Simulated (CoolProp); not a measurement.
The fluid at 434.95 K and 12.7 MPa flows at 0.83 m/s in a round tube of 12.7 mm bore and 0.25 µm roughness, fully developed (64/Re and Nu = 3.66 if laminar; Colebrook and Gnielinski if turbulent). The same conditions are run with several fluids, on thermodynamics alone (safety and materials aside).

Model: reference Helmholtz-energy equation of state of each fluid (R11: Jacobsen 1992; n-heptane: Span 2003; n-dodecane: Lemmon 2004; n-pentane: Thol 2019; n-nonane: Lemmon 2006), in CoolProp.

| fluid | Reynolds number | Darcy friction factor | pressure drop (Pa/m) | heat-transfer coefficient (W/(m² K)) | mass flow (kg/h) |
|---|---|---|---|---|---|
| R11 | (withheld) | 0.0193 | 612 | (withheld) | 443 |
| n-heptane | 40200 | 0.0220 | 347 | 1700 | 220 |
| n-dodecane | 19600 | 0.0261 | 467 | (withheld) | (withheld) |
| n-pentane | (withheld) | 0.0189 | 257 | 1980 | 190 |
| n-nonane | 28800 | 0.0238 | 401 | 1570 | 236 |

Some entries are withheld; supply them.


- R11, Reynolds number: 73100
- R11, heat-transfer coefficient (W/(m² K)): 1430
- n-dodecane, heat-transfer coefficient (W/(m² K)): 1390
- n-dodecane, mass flow (kg/h): 250
- n-pentane, Reynolds number: 80600

Transport values come from each fluid's own correlations; those of R11, n-pentane are estimates that may be off by 10 % or more.
